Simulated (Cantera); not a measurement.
Cantera with NASA thermochemical tables; ideal gases at 1 bar, condensed phases pure. Values are per mole of reaction as written; species without (g) are pure solids or liquids, kept so even where they would boil at 1 bar.

2 Mg + S₂(g) = 2 MgS

```
T (K)    ΔH° (kJ)   ΔS° (J/K)    ΔG° (kJ)     log10 K
-----  ----------  ----------  ----------  ----------
425    (withheld)  (withheld)  (withheld)  (withheld)
475        -818.3      -188.6      -728.7       80.13
525    (withheld)  (withheld)  (withheld)  (withheld)
575        -817.5      -187.0      -709.9       64.49
625        -817.1      -186.4      -700.6       58.55
675        -816.7      -185.8      -691.3       53.49
```

Complete the blanks.


- 425, ΔH° (kJ): -818.7
- 425, ΔS° (J/K): -189.6
- 425, ΔG° (kJ): -738.2
- 425, log10 K: 90.72
- 525, ΔH° (kJ): -817.9
- 525, ΔS° (J/K): -187.8
- 525, ΔG° (kJ): -719.3
- 525, log10 K: 71.57
